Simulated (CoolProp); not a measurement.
A simple Rankine cycle with diethyl ether: condensing at 332.15 K, boiler at 1.44 MPa, turbine inlet 416.2 K, turbine efficiency 0.65, pump efficiency 0.7, no recuperator. Each further row changes one setting.

Model: reference Helmholtz-energy equation of state, Thol 2014, in CoolProp.

```json
[
 {"case": "as stated", "thermal efficiency (%)": "9.4", "net work (kJ/kg)": "42.8", "heat in (kJ/kg)": "457", "turbine exit temperature (K)": "373.5", "volume ratio over the turbine": "7.39"},
 {"case": "turbine inlet 436.2 K", "thermal efficiency (%)": "9.3", "net work (kJ/kg)": "46.9", "heat in (kJ/kg)": "506", "turbine exit temperature (K)": "396.5", "volume ratio over the turbine": "7.04"},
 {"case": "condensing temperature 324.15 K", "thermal efficiency (%)": "10.2", "net work (kJ/kg)": "48.8", "heat in (kJ/kg)": "477", "turbine exit temperature (K)": "369.5", "volume ratio over the turbine": "9.42"},
 {"case": "boiler pressure 1.01 MPa", "thermal efficiency (%)": "7.9", "net work (kJ/kg)": "37.5", "heat in (kJ/kg)": "475", "turbine exit temperature (K)": "385.5", "volume ratio over the turbine": "4.76"},
 {"case": "turbine efficiency 0.55", "thermal efficiency (%)": "7.8", "net work (kJ/kg)": "35.8", "heat in (kJ/kg)": "457", "turbine exit temperature (K)": "377.1", "volume ratio over the turbine": "7.47"}
]
```
